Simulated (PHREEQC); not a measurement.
Dissolve 0.2 mol Na2SO4 and 0.011 mol Mg(NO3)2 per kg of water at 25 °C. Closed to the air; pH follows from the charge balance.

Computed with PHREEQC (ion-association model, wateq4f.dat).

Give the saturation index SI = log(IAP/K) of Brucite (Mg(OH)2), Epsomite (MgSO4:7H2O), Mirabilite (Na2SO4:10H2O), before anything precipitates. Which could form?

Brucite -5.37; Epsomite -2.36; Mirabilite -1.68. All of them are undersaturated.

A positive SI says that a solid can form, not how fast.
